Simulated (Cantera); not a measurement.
A freely propagating, adiabatic, planar premixed flame of 11.1 % CH4, 0.376 % H2, 18.6 % O2, 70.0 % N2, unburnt at 525 K and 1.00 bar; mixture-averaged transport, grid criteria slope 0.08 and curve 0.16, no radiation.

Computed with Cantera and GRI-Mech 3.0 (53 species, 325 reactions). Burning velocities carry a grid error of a few per cent, more on coarse grids.

x: mole fraction of selected species; z is measured from the peak of heat release.

```json
[
 {"z (mm)": "-1.07", "T (K)": "525", "u (m/s)": "0.946", "x CH4": "0.111", "x H2": "0.00519", "x O2": "0.186", "x H2O2": "1.05e-8", "x CH2O": "9.83e-8", "x H": "<1e-8"},
 {"z (mm)": "-0.714", "T (K)": "527", "u (m/s)": "0.952", "x CH4": "0.110", "x H2": "0.00791", "x O2": "0.185", "x H2O2": "1.25e-7", "x CH2O": "1.56e-6", "x H": "<1e-8"},
 {"z (mm)": "-0.535", "T (K)": "538", "u (m/s)": "0.975", "x CH4": "0.109", "x H2": "0.0116", "x O2": "0.184", "x H2O2": "7.65e-7", "x CH2O": "1.27e-5", "x H": "<1e-8"},
 {"z (mm)": "-0.357", "T (K)": "___", "u (m/s)": "1.12", "x CH4": "0.103", "x H2": "0.0189", "x O2": "0.178", "x H2O2": "4.94e-6", "x CH2O": "0.000134", "x H": "8.29e-7"},
 {"z (mm)": "-0.178", "T (K)": "___", "u (m/s)": "1.98", "x CH4": "0.0713", "x H2": "0.0307", "x O2": "0.140", "x H2O2": "1.24e-5", "x CH2O": "0.000908", "x H": "0.000136"},
 {"z (mm)": "-0.0892", "T (K)": "___", "u (m/s)": "2.80", "x CH4": "0.0387", "x H2": "0.0365", "x O2": "0.0962", "x H2O2": "6.17e-6", "x CH2O": "0.00115", "x H": "0.000907"},
 {"z (mm)": "0", "T (K)": "___", "u (m/s)": "3.53", "x CH4": "0.00990", "x H2": "0.0380", "x O2": "0.0481", "x H2O2": "1.41e-6", "x CH2O": "0.000662", "x H": "0.00391"},
 {"z (mm)": "0.0892", "T (K)": "2020", "u (m/s)": "3.85", "x CH4": "0.000979", "x H2": "0.0335", "x O2": "0.0199", "x H2O2": "3.07e-7", "x CH2O": "0.000149", "x H": "0.00793"},
 {"z (mm)": "0.178", "T (K)": "2063", "u (m/s)": "3.92", "x CH4": "5.42e-5", "x H2": "0.0303", "x O2": "0.00975", "x H2O2": "1.66e-7", "x CH2O": "1.26e-5", "x H": "0.0101"},
 {"z (mm)": "0.357", "T (K)": "2094", "u (m/s)": "3.96", "x CH4": "1.47e-7", "x H2": "0.0296", "x O2": "0.00530", "x H2O2": "1.37e-7", "x CH2O": "4.25e-8", "x H": "0.0105"},
 {"z (mm)": "0.714", "T (K)": "2131", "u (m/s)": "4.02", "x CH4": "<1e-8", "x H2": "0.0297", "x O2": "0.00390", "x H2O2": "1.11e-7", "x CH2O": "<1e-8", "x H": "0.00920"},
 {"z (mm)": "1.43", "T (K)": "2175", "u (m/s)": "4.09", "x CH4": "<1e-8", "x H2": "0.0289", "x O2": "0.00274", "x H2O2": "8.34e-8", "x CH2O": "<1e-8", "x H": "0.00709"},
 {"z (mm)": "2.86", "T (K)": "2220", "u (m/s)": "4.17", "x CH4": "<1e-8", "x H2": "0.0280", "x O2": "0.00163", "x H2O2": "5.70e-8", "x CH2O": "<1e-8", "x H": "0.00496"}
]
```

**Question.** Complete the blanks.

**Answer.** 
- -0.357, T (K): 615
- -0.178, T (K): 1062
- -0.0892, T (K): 1482
- 0, T (K): 1855
